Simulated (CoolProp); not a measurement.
A single-stage vapour-compression cycle with the fluid: evaporating at 231.15 K (dew point), condensing at 291.15 K (bubble point), superheat 5 K, subcooling 2 K, compressor efficiency 0.8, no pressure losses. The same conditions are run with several fluids, on thermodynamics alone (safety and materials aside).

The numbers come from the reference Helmholtz-energy equation of state of each fluid (R13: Platzer 1990; 1-butene: Lemmon 2005; sulfur dioxide: Gao 2016; R124: de Vries 1995; R410A: Lemmon 2003; fluoroethane (R161): Wu 2012) in CoolProp. The equations of Platzer and Polt are older, rougher fits. Blends and air are pseudo-pure fits.

Problem. Rank R13, 1-butene, sulfur dioxide, R124, R410A, fluoroethane (R161) by cooling COP, highest first.

Solution. 1-butene (2.50), fluoroethane (R161) (2.44), R124 (2.41), sulfur dioxide (2.38), R410A (2.31), R13 (1.73)

```
fluid                pressure ratio  discharge temperature (K)  refrigerating effect (kJ/kg)  volumetric capacity (kJ/m³)
-------------------  --------------  -------------------------  ----------------------------  ---------------------------
R13                            5.41                      321.1                          63.2                         2150
1-butene                       12.2                      325.0                           306                          174
sulfur dioxide                 16.1                      458.5                           341                          215
R124                           13.0                      314.2                           121                          201
R410A                          8.58                      347.7                           183                         1140
fluoroethane (R161)            9.24                      350.4                           315                          651
```
